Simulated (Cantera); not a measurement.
A freely propagating, adiabatic, planar premixed flame of C₂H₄ : O₂ : N₂ = 1 : 4.35 : 18.7 (molar parts), unburnt at 348 K and 5.00 bar; mixture-averaged transport, grid criteria slope 0.08 and curve 0.16, no radiation.

Computed with Cantera and GRI-Mech 3.0 (53 species, 325 reactions). GRI-Mech 3.0 was tuned for natural gas; its chemistry of ethylene as a main component is partial and can be far from experiment. Burning velocities carry a grid error of a few per cent, more on coarse grids.

**Question.** What does this change do: C2H4 1 to 0.76 parts?

**Answer.** 
| quantity | before | after |
|---|---|---|
| laminar burning velocity | 24.4 cm/s | 7.33 cm/s |
| thermal thickness | 0.130 mm | 0.335 mm |
| peak x(OH) | 0.00259 | 0.000610 |

**Question.** What does this change do: 2.4 parts H2 added?

**Answer.** 
```json
[
 {"quantity": "laminar burning velocity", "before": "24.4 cm/s", "after": "73.7 cm/s"},
 {"quantity": "thermal thickness", "before": "0.130 mm", "after": "0.0687 mm"},
 {"quantity": "peak x(OH)", "before": "0.00259", "after": "0.00738"}
]
```
